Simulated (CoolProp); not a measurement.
Isopentane at 353.43 K and 0.0888 MPa is throttled through a valve to 0.0496 MPa with no heat exchange. Each further row changes one setting.

Values from CoolProp's reference Helmholtz-energy equation of state, Lemmon 2006. It is a short technical equation, of lower accuracy than the large ones.

```tsv
case	temperature change (K)	final density (kg/m³)
as stated	[?]	[?]
outlet pressure 0.0149 MPa	[?]	[?]
outlet pressure 0.0645 MPa	[?]	[?]
```

**Question.** What belongs in the gaps?

**Answer.** 
- as stated, temperature change (K): -0.7
- as stated, final density (kg/m³): 1.24
- outlet pressure 0.0149 MPa, temperature change (K): -1.3
- outlet pressure 0.0149 MPa, final density (kg/m³): 0.369
- outlet pressure 0.0645 MPa, temperature change (K): -0.4
- outlet pressure 0.0645 MPa, final density (kg/m³): 1.61
